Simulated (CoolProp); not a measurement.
R1234ze(E) at 293.15 K and 0.738 MPa is throttled through a valve to 0.198 MPa with no heat exchange. Each further row changes one setting.

Computed with CoolProp (reference Helmholtz-energy equation of state, Thol 2016).

```json
[
 {"case": "as stated", "temperature change (K)": "-22.4", "final phase": "two-phase, vapour fraction 0.162", "final density (kg/m³)": "63.5"},
 {"case": "outlet pressure 0.0594 MPa", "temperature change (K)": "-50.6", "final phase": "two-phase, vapour fraction 0.329", "final density (kg/m³)": "10.5"},
 {"case": "outlet pressure 0.257 MPa", "temperature change (K)": "-15.3", "final phase": "two-phase, vapour fraction 0.114", "final density (kg/m³)": "111"}
]
```
